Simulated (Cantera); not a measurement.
A perfectly stirred reactor is fed with C₂H₄ : O₂ : N₂ = 1 : 3.66 : 13.8 (molar parts), at 1.00 atm; it is adiabatic with a 650 K inlet, and is followed from long to short residence time, starting on the burning branch (τ in s: 0.09, 0.025, 0.0072, 0.002, 0.00058, 0.00016, 4.6e-05, 1.3e-05, 3.7e-06).

Detailed kinetics in Cantera: GRI-Mech 3.0 (53 species, 325 reactions). GRI-Mech 3.0 was tuned for natural gas; its chemistry of ethylene as a main component is partial and can be far from experiment.

x: mole fraction; the columns are a selection and need not sum to one.

```csv
τ (s),T (K),x C₂H₄,x O₂,x N₂O,x HO₂,x H,x CH₂,x H₂O₂
0.090,2375,7.17e-7,0.0367,4.28e-7,2.80e-6,0.000672,4.11e-8,1.03e-7
0.025,2362,2.32e-6,0.0383,4.15e-7,2.85e-6,0.000857,1.37e-7,1.01e-7
0.0072,2319,6.40e-6,0.0408,3.52e-7,3.01e-6,0.00146,3.91e-7,9.83e-8
0.0020,2229,1.64e-5,0.0442,2.73e-7,4.04e-6,0.00313,9.73e-7,1.18e-7
0.00058,2114,(withheld),(withheld),(withheld),(withheld),(withheld),(withheld),(withheld)
0.00016,1986,0.000132,0.0529,1.82e-7,1.23e-5,0.00988,5.58e-6,2.69e-7
4.6e-5,1852,0.000548,0.0631,1.48e-7,2.94e-5,0.0109,1.68e-5,4.38e-7
1.3e-5,650,0.0542,0.198,<1e-12,<1e-12,<1e-12,<1e-12,<1e-12
3.7e-6,650,0.0542,0.198,<1e-12,<1e-12,<1e-12,<1e-12,<1e-12
```

Q: What belongs in the gaps?

A: 
- 0.00058, x C₂H₄: 4.21e-5
- 0.00058, x O₂: 0.0480
- 0.00058, x N₂O: 2.19e-7
- 0.00058, x HO₂: 6.75e-6
- 0.00058, x H: 0.00614
- 0.00058, x CH₂: 2.21e-6
- 0.00058, x H₂O₂: 1.71e-7
